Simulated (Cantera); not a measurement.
Mixture: C2H4 : O2 : N2 = 1 : 1.58 : 5.94 (molar parts), equivalence ratio 1.9, at 500000 Pa, adiabatic and at constant pressure. Ignition delay is the time to a rise of 400 K.

Detailed kinetics in Cantera: GRI-Mech 3.0 (53 species, 325 reactions). GRI-Mech 3.0 was tuned for natural gas; its chemistry of ethylene as a main component is partial and can be far from experiment.

**Question.** What does this change do: pressure from 500000 Pa to 120000 Pa?

**Answer.** 
```csv
quantity,before,after
delay at 1275 K,0.135 ms,0.131 ms
delay at 1375 K,22.7 µs,47.2 µs
delay at 1475 K,8.74 µs,26.2 µs
delay at 1575 K,4.97 µs,17.2 µs
delay at 1675 K,3.34 µs,12.4 µs
delay at 1775 K,2.44 µs,9.38 µs
delay at 1875 K,1.89 µs,7.39 µs
apparent activation energy between 1675 and 1875 K,74 kJ/mol,67 kJ/mol
```

**Question.** What does this change do: constant volume in place of constant pressure?

**Answer.** 
```json
[
 {"quantity": "delay at 1275 K", "before": "0.135 ms", "after": "0.134 ms"},
 {"quantity": "delay at 1375 K", "before": "22.7 µs", "after": "22.0 µs"},
 {"quantity": "delay at 1475 K", "before": "8.74 µs", "after": "8.34 µs"},
 {"quantity": "delay at 1575 K", "before": "4.97 µs", "after": "4.67 µs"},
 {"quantity": "delay at 1675 K", "before": "3.34 µs", "after": "3.09 µs"},
 {"quantity": "delay at 1775 K", "before": "2.44 µs", "after": "2.24 µs"},
 {"quantity": "delay at 1875 K", "before": "1.89 µs", "after": "1.71 µs"},
 {"quantity": "apparent activation energy between 1675 and 1875 K", "before": "74 kJ/mol", "after": "77 kJ/mol"}
]
```
